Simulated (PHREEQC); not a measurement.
Part of a PHREEQC output (ion-association model, wateq4f.dat) (species under 1e-09 mol/kgw left out):

```
Initial solution 1.

-----------------------------Solution composition------------------------------

	Elements           Molality       Moles

	Cl                1.420e-02   1.420e-02
	Fe(2)             2.100e-03   2.100e-03
	N(-3)             5.200e-03   5.200e-03
	Na                1.000e-02   1.000e-02
	S(-2)             5.200e-03   5.200e-03

----------------------------Description of solution----------------------------

                                       pH  =   6.654      Charge balance
                                       pe  =   4.000
                        Activity of water  =   0.999
                 Ionic strength (mol/kgw)  =   1.489e-02
                       Mass of water (kg)  =   1.000e+00
                 Total alkalinity (eq/kg)  =   5.200e-03
                       Temperature (°C)  =  85.00
                  Electrical balance (eq)  =  -7.950e-18
 Percent error, 100*(Cat-|An|)/(Cat+|An|)  =  -0.00
                               Iterations  =  10
                                  Total H  = 1.110384e+02
                                  Total O  = 5.550622e+01

----------------------------Distribution of species----------------------------

                                               Log       Log       Log    mole V
   Species          Molality    Activity  Molality  Activity     Gamma  cm³/mol

   OH-             1.573e-06   1.365e-06    -5.803    -5.865    -0.062     (0)
   H+              2.494e-07   2.216e-07    -6.603    -6.654    -0.051      0.00
   H2O             5.551e+01   9.994e-01     1.744    -0.000     0.000     18.60
Cl            1.420e-02
   Cl-             1.420e-02   1.233e-02    -1.848    -1.909    -0.061     (0)
   FeCl+           1.860e-07   1.626e-07    -6.730    -6.789    -0.058     (0)
Fe(2)         2.100e-03
   Fe(HS)2         1.964e-03   1.971e-03    -2.707    -2.705     0.001     (0)
   Fe(HS)3-        1.186e-04   1.033e-04    -3.926    -3.986    -0.060     (0)
   Fe+2            1.608e-05   9.555e-06    -4.794    -5.020    -0.226     (0)
   FeOH+           6.513e-07   5.693e-07    -6.186    -6.245    -0.058     (0)
   FeCl+           1.860e-07   1.626e-07    -6.730    -6.789    -0.058     (0)
   Fe(OH)2         1.678e-09   1.684e-09    -8.775    -8.774     0.001     (0)
N(-3)         5.200e-03
   NH4+            4.841e-03   4.214e-03    -2.315    -2.375    -0.060     (0)
   NH3             3.587e-04   3.587e-04    -3.445    -3.445     0.000     (0)
Na            1.000e-02
   Na+             1.000e-02   8.722e-03    -2.000    -2.059    -0.059     (0)
S(-2)         5.200e-03
   Fe(HS)2         1.964e-03   1.971e-03    -2.707    -2.705     0.001     (0)
   HS-             5.544e-04   4.811e-04    -3.256    -3.318    -0.062     (0)
   H2S             3.607e-04   3.620e-04    -3.443    -3.441     0.001     (0)
   Fe(HS)3-        1.186e-04   1.033e-04    -3.926    -3.986    -0.060     (0)
   S-2             1.375e-08   8.026e-09    -7.862    -8.096    -0.234     (0)

------------------------------Saturation indices-------------------------------

  Phase               SI** log IAP   log K(358 K,   1 atm)

  FeS(ppt)          2.23     -1.68   -3.92  FeS
  H2(g)           -21.31    -24.67   -3.37  H2
  H2O(g)           -0.22     -0.00    0.22  H2O
  H2S(g)           -1.88     -3.44   -1.56  H2S
  Halite           -5.66     -3.97    1.69  NaCl
  Mackinawite       2.96     -1.68   -4.65  FeS
  NH3(g)           -4.21     -3.45    0.77  NH3
  O2(g)           -23.80    -26.91   -3.11  O2
  Pyrite           26.74      9.65  -17.09  FeS2
  Sulfur           13.96     -0.10  -14.06  S

**For a gas, SI = log10(fugacity). Fugacity = pressure * phi / 1 atm.
  For ideal gases, phi = 1.
```

### Question
What share of the Fe does its main species hold, and what mean charge does dissolved Fe carry?

### Answer
Fe(HS)2 holds 94 % of the Fe; over all its species the charge per Fe is -0.04.

Precipitation was switched off in this run. Complexes and solids missing from the database can't appear. At this temperature some constants are extrapolated from 25 °C, and those without enthalpy data are left unchanged. The polysulfide entries of wateq4f.dat were taken out for this run. Rows of some solids may be left out of the saturation table. The pe isn't typed and stays at its default of 4, so the indices of metals, sulfur and redox gases mean little. Solids whose constants lack an enthalpy keep their 25 °C log K in the table.
